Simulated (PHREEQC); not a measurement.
**Polishing slurry liquid: speciation**

A solution holds 0.25 mol/kgw H2SO4 and 3.3e-06 mol/kgw H4SiO4, at 20 °C. Closed to the air; pH follows from the charge balance.

All values are PHREEQC results (ion-association model, phreeqc.dat), not measurements.

**Question.** Give the saturation index SI = log(IAP/K) of Quartz (SiO2), SiO2(a) (SiO2), Chalcedony (SiO2), before anything precipitates. Which could form?

**Answer.** Quartz -1.39; SiO2(a) -2.69; Chalcedony -1.83. All of them are undersaturated. (pH 0.66.)
